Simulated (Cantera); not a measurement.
What does this Cantera script print?

```python
import numpy as np
import cantera as ct

gas = ct.Solution("gri30.yaml")
gas.TPX = 423, 650000, {'C2H4': 1, 'O2': 2.14, 'N2': 8.06}
inlet = ct.Reservoir(gas, clone=True)
gas.equilibrate("HP")  # start burning
reactor = ct.IdealGasConstPressureReactor(gas, energy="on", clone=False)
exhaust = ct.Reservoir(gas, clone=True)
tau = [0.046, 0.015, 0.0047, 0.0015, 0.00047, 0.00015, 4.7e-05, 1.5e-05, 4.8e-06][0]
for a, b in ((inlet, reactor), (reactor, exhaust)):
    ct.MassFlowController(a, b, mdot=lambda t: reactor.mass / tau)
net = ct.ReactorNet([reactor])
show = ['C2H4', 'O2', 'O', 'HCO', 'CO']

rows = []
print(f"{'tau/s':>10s}{'T/K':>9s}" + "".join(f"{s:>11s}" for s in show))
for tau in [0.046, 0.015, 0.0047, 0.0015, 0.00047, 0.00015, 4.7e-05, 1.5e-05, 4.8e-06]:
    net.initial_time = 0.0
    net.advance(30 * tau)
    before = gas.X
    net.advance(40 * tau)
    drift = np.max(np.abs(gas.X - before) / (gas.X + 1e-9))
    rows.append([gas.T, *gas[show].X, drift])
    print(f"{tau:10.3e}{gas.T:9.1f}" + "".join(f"{x:11.3e}" for x in gas[show].X))
```

Output:

```
     tau/s      T/K       C2H4         O2          O        HCO         CO
 4.600e-02   2340.6  1.198e-06  4.447e-05  1.366e-05  1.529e-07  1.045e-01
 1.500e-02   2336.6  3.059e-06  9.264e-05  2.129e-05  2.096e-07  1.043e-01
 4.700e-03   2329.2  7.407e-06  2.035e-04  4.050e-05  3.452e-07  1.042e-01
 1.500e-03   2316.8  1.675e-05  4.383e-04  8.459e-05  6.555e-07  1.040e-01
 4.700e-04   2296.5  3.822e-05  9.498e-04  1.793e-04  1.409e-06  1.039e-01
 1.500e-04   2265.6  9.058e-05  2.045e-03  3.462e-04  3.269e-06  1.040e-01
 4.700e-05   2216.1  2.452e-04  4.658e-03  5.837e-04  8.451e-06  1.047e-01
 1.500e-05   2116.9  8.640e-04  1.228e-02  7.846e-04  2.481e-05  1.073e-01
 4.800e-06    423.0  8.929e-02  1.911e-01  9.059e-27  1.890e-27  1.506e-15
```

Detailed kinetics in Cantera: GRI-Mech 3.0 (53 species, 325 reactions). GRI-Mech 3.0 was tuned for natural gas; its chemistry of ethylene as a main component is partial and can be far from experiment.
